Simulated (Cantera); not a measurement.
Cantera with NASA thermochemical tables; ideal gases at 1 bar, condensed phases pure. Values are per mole of reaction as written; species without (g) are pure solids or liquids, kept so even where they would boil at 1 bar. VN, VO: taken at fixed stoichiometry.

2 NO(g) + V2O5 = 2 VN + 7 O(g)

```csv
T (K),ΔH° (kJ),ΔS° (J/K),ΔG° (kJ),log10 K,condensed phases
300,(withheld),(withheld),(withheld),(withheld),"V2O5(s), VN(s)"
1773,(withheld),(withheld),(withheld),(withheld),"V2O5(l), VN(s)"
1823,2623.4,602.2,1525.5,-43.71,"V2O5(l), VN(s)"
1873,2623.8,602.4,1495.4,-41.70,"V2O5(l), VN(s)"
1923,(withheld),(withheld),(withheld),(withheld),"V2O5(l), VN(s)"
1973,2624.6,602.8,1435.2,-37.99,"V2O5(l), VN(s)"
2023,(withheld),(withheld),(withheld),(withheld),"V2O5(l), VN(s)"
```

Problem. What belongs in the gaps?

Solution. 
- 300, ΔH° (kJ): 2678.1
- 300, ΔS° (J/K): 650.1
- 300, ΔG° (kJ): 2483.0
- 300, log10 K: -432.32
- 1773, ΔH° (kJ): 2623.1
- 1773, ΔS° (J/K): 602.1
- 1773, ΔG° (kJ): 1555.7
- 1773, log10 K: -45.83
- 1923, ΔH° (kJ): 2624.2
- 1923, ΔS° (J/K): 602.6
- 1923, ΔG° (kJ): 1465.3
- 1923, log10 K: -39.80
- 2023, ΔH° (kJ): 2625.0
- 2023, ΔS° (J/K): 603.1
- 2023, ΔG° (kJ): 1405.0
- 2023, log10 K: -36.28
